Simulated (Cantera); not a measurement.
Mixture: 9.51 % C2H4, 19.0 % O2, 71.5 % N2, equivalence ratio 1.5, at 12.0 bar, adiabatic and at constant pressure. Ignition delay is the time to a rise of 400 K.

Cantera simulation using GRI-Mech 3.0 (53 species, 325 reactions); the numbers are that mechanism's predictions, not measurements. GRI-Mech 3.0 was tuned for natural gas; its chemistry of ethylene as a main component is partial and can be far from experiment. The pressure lies above the range GRI-Mech 3.0 was tuned for (to about 10 atm).

Task: At T0 = 1673 K, what is the delay, and which 7 reactions control it most (d ln τ / d ln k, from doubling and halving each rate constant)?

Result: The delay is 1.72 µs.
| reaction | d ln τ / d ln k | faster rate |
|---|---|---|
| C2H3 + O2 <=> CH2CHO + O | -0.58 | shortens it |
| C2H4 + O <=> CH2CHO + H | -0.37 | shortens it |
| H + O2 <=> O + OH | -0.35 | shortens it |
| C2H4 + O <=> CH3 + HCO | 0.31 | lengthens it |
| C2H3 + O2 <=> CH2O + HCO | 0.29 | lengthens it |
| HCO + M <=> CO + H + M | -0.18 | shortens it |
| HCO + O2 <=> CO + HO2 | 0.16 | lengthens it |
